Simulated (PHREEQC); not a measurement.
PHREEQC input (ion-association model, wateq4f.dat):

```
SOLUTION 1
  temp 51
  units mmol/kgw
  pH 7 charge
  F 53.9
  N(-3) 9.1
  Si 3.7
END
```

Output (species under 1e-10 mol/kgw left out):

```
Initial solution 1.

-----------------------------Solution composition------------------------------

	Elements           Molality       Moles

	F                 5.390e-02   5.390e-02
	N(-3)             9.100e-03   9.100e-03
	Si                3.700e-03   3.700e-03

----------------------------Description of solution----------------------------

                                       pH  =   2.561      Charge balance
                                       pe  =   4.000
                        Activity of water  =   0.999
                 Ionic strength (mol/kgw)  =   1.588e-02
                       Mass of water (kg)  =   1.000e+00
                 Total alkalinity (eq/kg)  =  -4.480e-02
                       Temperature (°C)  =  51.00
                  Electrical balance (eq)  =  -6.753e-14
 Percent error, 100*(Cat-|An|)/(Cat+|An|)  =  -0.00
                               Iterations  =  10
                                  Total H  = 1.110788e+02
                                  Total O  = 5.550622e+01

----------------------------Distribution of species----------------------------

                                               Log       Log       Log    mole V
   Species          Molality    Activity  Molality  Activity     Gamma  cm³/mol

   H+              3.075e-03   2.747e-03    -2.512    -2.561    -0.049      0.00
   H2O             5.551e+01   9.992e-01     1.744    -0.000     0.000     18.24
F             5.390e-02
   HF              2.521e-02   2.530e-02    -1.598    -1.597     0.002     (0)
   F-              4.302e-03   3.757e-03    -2.366    -2.425    -0.059     (0)
   SiF6-2          3.700e-03   2.213e-03    -2.432    -2.655    -0.223     (0)
   H2F2            6.222e-04   6.245e-04    -3.206    -3.205     0.002     (0)
   HF2-            4.731e-04   4.132e-04    -3.325    -3.384    -0.059     (0)
N(-3)         9.100e-03
   NH4+            9.100e-03   7.974e-03    -2.041    -2.098    -0.057     (0)
   NH3             8.904e-09   8.904e-09    -8.050    -8.050     0.000     (0)
Si            3.700e-03
   SiF6-2          3.700e-03   2.213e-03    -2.432    -2.655    -0.223     (0)
   H4SiO4          8.191e-08   8.221e-08    -7.087    -7.085     0.002     (0)

------------------------------Saturation indices-------------------------------

  Phase               SI** log IAP   log K(324 K,   1 atm)

  Chalcedony       -3.81     -7.08   -3.27  SiO2
  Cristobalite     -3.82     -7.08   -3.26  SiO2
  H2(g)           -13.12    -16.38   -3.25  H2
  H2O(g)           -0.89     -0.00    0.89  H2O
  NH3(g)           -9.34     -8.05    1.29  NH3
  O2(g)           -48.88    -51.91   -3.03  O2
  Quartz           -3.46     -7.08   -3.63  SiO2
  Silicagel        -4.33     -7.08   -2.76  SiO2
  SiO2(a)          -4.57     -7.08   -2.52  SiO2

**For a gas, SI = log10(fugacity). Fugacity = pressure * phi / 1 atm.
  For ideal gases, phi = 1.
```

This is a speciation only: nothing precipitates in the calculation. Constants without temperature data keep their 25 °C values here. SiF6-2 is the database's only silicon fluoride. Rows of some solids may be left out of the saturation table. The pe isn't typed and stays at its default of 4, so the indices of metals, sulfur and redox gases mean little. Solids whose constants lack an enthalpy keep their 25 °C log K in the table.
